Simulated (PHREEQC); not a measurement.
PHREEQC input (ion-association model, phreeqc.dat):

```
SOLUTION 1
  temp 75
  units mmol/kgw
  pH 7 charge
  N(5) 1.3
  Cl 40.75
  Ca 20
  K 114.75
  P 38
END
```

Output (species under 1e-10 mol/kgw left out):

```
Initial solution 1.

-----------------------------Solution composition------------------------------

	Elements           Molality       Moles

	Ca                2.000e-02   2.000e-02
	Cl                4.075e-02   4.075e-02
	K                 1.148e-01   1.148e-01
	N(5)              1.300e-03   1.300e-03
	P                 3.800e-02   3.800e-02

----------------------------Description of solution----------------------------

                                       pH  =  10.662      Charge balance
                                       pe  =   4.000
    Specific Conductance (µS/cm,  75°C)  = 29683
                        Density (g/cm³)  =   0.98340
                               Volume (L)  =   1.02772
                        Activity of water  =   0.996
                 Ionic strength (mol/kgw)  =   1.384e-01
                       Mass of water (kg)  =   1.000e+00
                 Total alkalinity (eq/kg)  =   7.470e-02
                       Temperature (°C)  =  75.00
                  Electrical balance (eq)  =  -1.169e-10
 Percent error, 100*(Cat-|An|)/(Cat+|An|)  =  -0.00
                               Iterations  =  11
                                  Total H  = 1.110400e+02
                                  Total O  = 5.567527e+01

----------------------------Distribution of species----------------------------

                                               Log       Log       Log    mole V
   Species          Molality    Activity  Molality  Activity     Gamma  cm³/mol

   OH-             1.316e-02   9.402e-03    -1.881    -2.027    -0.146     -3.76
   H2O             5.551e+01   9.965e-01     1.744    -0.002     0.000     18.48
Ca            2.000e-02
   CaPO4-          1.990e-02   1.492e-02    -1.701    -1.826    -0.125     (0)
   CaHPO4          5.927e-05   6.119e-05    -4.227    -4.213     0.014     (0)
   Ca+2            3.794e-05   1.218e-05    -4.421    -4.914    -0.493    -17.50
   CaOH+           1.248e-07   9.259e-08    -6.904    -7.033    -0.130     (0)
   CaH2PO4+        1.076e-09   8.064e-10    -8.968    -9.093    -0.125     (0)
Cl            4.075e-02
   Cl-             4.075e-02   2.939e-02    -1.390    -1.532    -0.142     18.07
K             1.148e-01
   K+              1.139e-01   8.176e-02    -0.944    -1.087    -0.144     10.26
   KHPO4-          8.759e-04   6.565e-04    -3.058    -3.183    -0.125     36.30
N(5)          1.300e-03
   NO3-            1.300e-03   9.148e-04    -2.886    -3.039    -0.153     32.45
P             3.800e-02
   CaPO4-          1.990e-02   1.492e-02    -1.701    -1.826    -0.125     (0)
   HPO4-2          1.352e-02   4.118e-03    -1.869    -2.385    -0.516      5.34
   PO4-3           3.642e-03   2.008e-04    -2.439    -3.697    -1.259    -25.58
   KHPO4-          8.759e-04   6.565e-04    -3.058    -3.183    -0.125     36.30
   CaHPO4          5.927e-05   6.119e-05    -4.227    -4.213     0.014     (0)
   H2PO4-          1.514e-06   1.135e-06    -5.820    -5.945    -0.125     32.34
   CaH2PO4+        1.076e-09   8.064e-10    -8.968    -9.093    -0.125     (0)

------------------------------Saturation indices-------------------------------

  Phase               SI** log IAP   log K(348 K,   1 atm)

  H2(g)           -29.53    -32.66   -3.13  H2
  H2O(g)           -0.42     -0.00    0.42  H2O
  Hydroxyapatite   18.15     10.92   -7.23  Ca5(PO4)3OH
  O2(g)           -10.15    -13.24   -3.10  O2
  Sylvite          -3.73     -2.62    1.11  KCl

**For a gas, SI = log10(fugacity). Fugacity = pressure * phi / 1 atm.
  For ideal gases, phi = 1.
```

No solid was allowed to form. Saturation is exceeded, for instance for Hydroxyapatite; the values hold only as long as no solid forms. Complexes and solids missing from the database can't appear. Constants without temperature data keep their 25 °C values here. Rows of some solids may be left out of the saturation table. The pe isn't typed and stays at its default of 4, so the indices of metals, sulfur and redox gases mean little. The printed conductance leaves out ions that have no diffusion coefficient in the database. Solids whose constants lack an enthalpy keep their 25 °C log K in the table.
